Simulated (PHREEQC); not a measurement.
Consider water at 20 °C with 0.15 mol/kgw Na2S, 0.14 mol/kgw HCl and 0.08 mol/kgw NaAsO2. Closed to the air; pH follows from the charge balance.

The numbers come from PHREEQC with the ion-association model, wateq4f.dat.

Precipitation was switched off in this run.

Problem. Predict the pH.

Solution. pH 12.40.

Problem. In which forms is As present?

Solution. H2AsO3- 66 %, AsS(OH)(HS)- 33 %, HAsO3-2 0.7 % of the As.

With this much S-2 the pH rests on the database's HS-/S-2 constant; if that pK is higher, the solution is more alkaline. The database's pK near 12.9 for HS-/S-2 is now thought far too low, so its S-2 is overstated. The polysulfide entries of wateq4f.dat were taken out for this run.
